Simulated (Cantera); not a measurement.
A Cantera script and what it prints.

```python
import numpy as np
import cantera as ct

gas_names = [...]  # 123 gases of nasa_gas.yaml made of C, H, O, Si
cond_names = """
    C(gr) C6H6(L) C7H8(L) C8H18(L),n-octa H2O(s) H2O(L) Si(cr) Si(L) SiC(b) SiO2(Lqz) SiO2(hqz) SiO2(L)
""".split()


# ... load() reads the species with a 1 bar reference pressure and builds the phases ...
atoms = {
    'SiO2': {'Si': 1, 'O': 2},
    'CH4': {'C': 1, 'H': 4},
    'CO': {'C': 1, 'O': 1},
}
top_T = {'C(gr)': 4500, 'SiC(b)': 3050}  # K; cautious upper limits of use, not melting points


# ... equilibrate(T, P, feed) seeds the gas with the atoms and calls Mixture.equilibrate('TP', solver="vcs", rtol=1e-11, max_steps=5000) ...
results = []
P = 13332.2  # Pa
for T in [875, 1025, 1175, 1325, 1475, 1625, 1775, 1925, 2075, 2225, 2375, 2525]:
    for m in [0.025, 0.037, 0.054, 0.079, 0.12, 0.17, 0.24, 0.36, 0.52, 0.76, 1.1, 1.6, 2.3]:
        feed = {'SiO2': 1, 'CH4': 0.67, 'CO': m}  # mol
        mix = equilibrate(T, P, feed)
        results.append((T, P, feed, dict(zip(mix.species_names, mix.species_moles))))

for T, P, feed, n in results:
    print(f"{T:7g} {feed['CO']:10.4g}  " + (" + ".join(c for c in cond_names if n.get(c, 0) > 1e-12) or "gas only"))
```

Result:

```
    875      0.025  C(gr) + SiO2(hqz)
    875      0.037  C(gr) + SiO2(hqz)
    875      0.054  C(gr) + SiO2(hqz)
    875      0.079  C(gr) + SiO2(hqz)
    875       0.12  C(gr) + SiO2(hqz)
    875       0.17  C(gr) + SiO2(hqz)
    875       0.24  C(gr) + SiO2(hqz)
    875       0.36  C(gr) + SiO2(hqz)
    875       0.52  C(gr) + SiO2(hqz)
    875       0.76  C(gr) + SiO2(hqz)
    875        1.1  C(gr) + SiO2(hqz)
    875        1.6  C(gr) + SiO2(hqz)
    875        2.3  C(gr) + SiO2(hqz)
   1025      0.025  C(gr) + SiO2(hqz)
   1025      0.037  C(gr) + SiO2(hqz)
   1025      0.054  C(gr) + SiO2(hqz)
   1025      0.079  C(gr) + SiO2(hqz)
   1025       0.12  C(gr) + SiO2(hqz)
   1025       0.17  C(gr) + SiO2(hqz)
   1025       0.24  C(gr) + SiO2(hqz)
   1025       0.36  C(gr) + SiO2(hqz)
   1025       0.52  C(gr) + SiO2(hqz)
   1025       0.76  C(gr) + SiO2(hqz)
   1025        1.1  C(gr) + SiO2(hqz)
   1025        1.6  C(gr) + SiO2(hqz)
   1025        2.3  C(gr) + SiO2(hqz)
   1175      0.025  C(gr) + SiO2(hqz)
   1175      0.037  C(gr) + SiO2(hqz)
   1175      0.054  C(gr) + SiO2(hqz)
   1175      0.079  C(gr) + SiO2(hqz)
   1175       0.12  C(gr) + SiO2(hqz)
   1175       0.17  C(gr) + SiO2(hqz)
   1175       0.24  C(gr) + SiO2(hqz)
   1175       0.36  C(gr) + SiO2(hqz)
   1175       0.52  C(gr) + SiO2(hqz)
   1175       0.76  C(gr) + SiO2(hqz)
   1175        1.1  C(gr) + SiO2(hqz)
   1175        1.6  C(gr) + SiO2(hqz)
   1175        2.3  C(gr) + SiO2(hqz)
   1325      0.025  C(gr) + SiO2(hqz)
   1325      0.037  C(gr) + SiO2(hqz)
   1325      0.054  C(gr) + SiO2(hqz)
   1325      0.079  C(gr) + SiO2(hqz)
   1325       0.12  C(gr) + SiO2(hqz)
   1325       0.17  C(gr) + SiO2(hqz)
   1325       0.24  C(gr) + SiO2(hqz)
   1325       0.36  C(gr) + SiO2(hqz)
   1325       0.52  C(gr) + SiO2(hqz)
   1325       0.76  C(gr) + SiO2(hqz)
   1325        1.1  C(gr) + SiO2(hqz)
   1325        1.6  C(gr) + SiO2(hqz)
   1325        2.3  C(gr) + SiO2(hqz)
   1475      0.025  C(gr) + SiC(b) + SiO2(hqz)
   1475      0.037  C(gr) + SiC(b) + SiO2(hqz)
   1475      0.054  C(gr) + SiC(b) + SiO2(hqz)
   1475      0.079  C(gr) + SiC(b) + SiO2(hqz)
   1475       0.12  C(gr) + SiC(b) + SiO2(hqz)
   1475       0.17  C(gr) + SiO2(hqz)
   1475       0.24  C(gr) + SiO2(hqz)
   1475       0.36  C(gr) + SiO2(hqz)
   1475       0.52  C(gr) + SiO2(hqz)
   1475       0.76  C(gr) + SiO2(hqz)
   1475        1.1  C(gr) + SiO2(hqz)
   1475        1.6  C(gr) + SiO2(hqz)
   1475        2.3  C(gr) + SiO2(hqz)
   1625      0.025  SiC(b) + SiO2(hqz)
   1625      0.037  SiC(b) + SiO2(hqz)
   1625      0.054  SiC(b) + SiO2(hqz)
   1625      0.079  SiC(b) + SiO2(hqz)
   1625       0.12  SiC(b) + SiO2(hqz)
   1625       0.17  SiC(b) + SiO2(hqz)
   1625       0.24  SiC(b) + SiO2(hqz)
   1625       0.36  SiC(b) + SiO2(hqz)
   1625       0.52  SiC(b) + SiO2(hqz)
   1625       0.76  SiC(b) + SiO2(hqz)
   1625        1.1  SiC(b) + SiO2(hqz)
   1625        1.6  SiC(b) + SiO2(hqz)
   1625        2.3  SiC(b) + SiO2(hqz)
   1775      0.025  SiC(b) + SiO2(L)
   1775      0.037  SiC(b) + SiO2(L)
   1775      0.054  SiC(b) + SiO2(L)
   1775      0.079  SiC(b) + SiO2(L)
   1775       0.12  SiC(b) + SiO2(L)
   1775       0.17  SiC(b) + SiO2(L)
   1775       0.24  SiC(b) + SiO2(L)
   1775       0.36  SiC(b) + SiO2(L)
   1775       0.52  SiC(b) + SiO2(L)
   1775       0.76  SiC(b) + SiO2(L)
   1775        1.1  SiC(b) + SiO2(L)
   1775        1.6  SiC(b) + SiO2(L)
   1775        2.3  SiC(b) + SiO2(L)
   1925      0.025  SiO2(L)
   1925      0.037  SiO2(L)
   1925      0.054  SiO2(L)
   1925      0.079  SiO2(L)
   1925       0.12  SiO2(L)
   1925       0.17  SiO2(L)
   1925       0.24  SiO2(L)
   1925       0.36  SiO2(L)
   1925       0.52  SiO2(L)
   1925       0.76  SiO2(L)
   1925        1.1  SiO2(L)
   1925        1.6  SiO2(L)
   1925        2.3  SiO2(L)
   2075      0.025  SiO2(L)
   2075      0.037  SiO2(L)
   2075      0.054  SiO2(L)
   2075      0.079  SiO2(L)
   2075       0.12  SiO2(L)
   2075       0.17  SiO2(L)
   2075       0.24  SiO2(L)
   2075       0.36  SiO2(L)
   2075       0.52  SiO2(L)
   2075       0.76  SiO2(L)
   2075        1.1  SiO2(L)
   2075        1.6  SiO2(L)
   2075        2.3  SiO2(L)
   2225      0.025  SiO2(L)
   2225      0.037  SiO2(L)
   2225      0.054  SiO2(L)
   2225      0.079  SiO2(L)
   2225       0.12  SiO2(L)
   2225       0.17  SiO2(L)
   2225       0.24  SiO2(L)
   2225       0.36  SiO2(L)
   2225       0.52  SiO2(L)
   2225       0.76  SiO2(L)
   2225        1.1  SiO2(L)
   2225        1.6  SiO2(L)
   2225        2.3  SiO2(L)
   2375      0.025  SiO2(L)
   2375      0.037  SiO2(L)
   2375      0.054  SiO2(L)
   2375      0.079  SiO2(L)
   2375       0.12  SiO2(L)
   2375       0.17  SiO2(L)
   2375       0.24  SiO2(L)
   2375       0.36  SiO2(L)
   2375       0.52  SiO2(L)
   2375       0.76  gas only
   2375        1.1  gas only
   2375        1.6  gas only
   2375        2.3  gas only
   2525      0.025  gas only
   2525      0.037  gas only
   2525      0.054  gas only
   2525      0.079  gas only
   2525       0.12  gas only
   2525       0.17  gas only
   2525       0.24  gas only
   2525       0.36  gas only
   2525       0.52  gas only
   2525       0.76  gas only
   2525        1.1  gas only
   2525        1.6  gas only
   2525        2.3  gas only
```

These are equilibrium values from Cantera (NASA tables, ideal gas, pure condensed phases), not measurements of a reactor. Mutual solubility and eutectic melting of coexisting phases are not modelled. The tables hold silica as quartz up to 1696 K and as liquid above; real silica turns to tridymite and cristobalite and melts near 1996 K.
